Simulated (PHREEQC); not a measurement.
PHREEQC input (ion-association model, phreeqc.dat):

```
SOLUTION 1
  temp 25
  units mol/kgw
  pH 7 charge
  Cl 0.34
  Zn 0.17
  Na 7.2e-05
  S(6) 5.7e-05
END
```

Output (species under 1e-08 mol/kgw left out):

```
Initial solution 1.

-----------------------------Solution composition------------------------------

	Elements           Molality       Moles

	Cl                3.400e-01   3.400e-01
	Na                7.200e-05   7.200e-05
	S(6)              5.700e-05   5.700e-05
	Zn                1.700e-01   1.700e-01

----------------------------Description of solution----------------------------

                                       pH  =   4.431      Charge balance
                                       pe  =   4.000
    Specific Conductance (µS/cm,  25°C)  = 24526
                        Density (g/cm³)  =   1.01784
                               Volume (L)  =   1.00524
                        Activity of water  =   0.992
                 Ionic strength (mol/kgw)  =   4.452e-01
                       Mass of water (kg)  =   1.000e+00
                 Total alkalinity (eq/kg)  =  -4.200e-05
                       Temperature (°C)  =  25.00
                  Electrical balance (eq)  =   3.675e-10
 Percent error, 100*(Cat-|An|)/(Cat+|An|)  =   0.00
                               Iterations  =   7
                                  Total H  = 1.110125e+02
                                  Total O  = 5.550645e+01

----------------------------Distribution of species----------------------------

                                               Log       Log       Log    mole V
   Species          Molality    Activity  Molality  Activity     Gamma  cm³/mol

   H+              4.823e-05   3.705e-05    -4.317    -4.431    -0.114      0.00
   H2O             5.551e+01   9.920e-01     1.744    -0.004     0.000     18.07
Cl            3.400e-01
   Cl-             3.032e-01   1.994e-01    -0.518    -0.700    -0.182     18.66
   ZnCl+           2.552e-02   1.681e-02    -1.593    -1.774    -0.181    -15.17
   ZnCl2           3.168e-03   3.510e-03    -2.499    -2.455     0.045    102.03
   ZnCl3-          1.192e-03   7.852e-04    -2.924    -3.105    -0.181     14.13
   ZnCl4-2         3.501e-04   7.847e-05    -3.456    -4.105    -0.649    149.00
   ZnOHCl          4.997e-06   5.536e-06    -5.301    -5.257     0.045     (0)
Na            7.200e-05
   Na+             7.200e-05   5.178e-05    -4.143    -4.286    -0.143     -0.68
S(6)          5.700e-05
   ZnSO4           3.348e-05   3.709e-05    -4.475    -4.431     0.045     21.71
   SO4-2           2.348e-05   5.052e-06    -4.629    -5.297    -0.667     16.91
   HSO4-           2.489e-08   1.820e-08    -7.604    -7.740    -0.136     40.84
Zn            1.700e-01
   Zn+2            1.397e-01   3.132e-02    -0.855    -1.504    -0.649    -24.24
   ZnCl+           2.552e-02   1.681e-02    -1.593    -1.774    -0.181    -15.17
   ZnCl2           3.168e-03   3.510e-03    -2.499    -2.455     0.045    102.03
   ZnCl3-          1.192e-03   7.852e-04    -2.924    -3.105    -0.181     14.13
   ZnCl4-2         3.501e-04   7.847e-05    -3.456    -4.105    -0.649    149.00
   ZnSO4           3.348e-05   3.709e-05    -4.475    -4.431     0.045     21.71
   ZnOHCl          4.997e-06   5.536e-06    -5.301    -5.257     0.045     (0)
   ZnOH+           1.257e-06   9.193e-07    -5.901    -6.037    -0.136     (0)

------------------------------Saturation indices-------------------------------

  Phase               SI** log IAP   log K(298 K,   1 atm)

  H2(g)           -16.91    -20.01   -3.10  H2
  H2O(g)           -1.51     -0.00    1.50  H2O
  Halite           -6.56     -4.99    1.57  NaCl
  O2(g)           -49.47    -52.36   -2.89  O2
  Zn(OH)2(e)       -4.15      7.35   11.50  Zn(OH)2

**For a gas, SI = log10(fugacity). Fugacity = pressure * phi / 1 atm.
  For ideal gases, phi = 1.
```

Precipitation was switched off in this run. Rows of some solids may be left out of the saturation table. The pe isn't typed and stays at its default of 4, so the indices of metals, sulfur and redox gases mean little. The printed conductance leaves out ions that have no diffusion coefficient in the database.
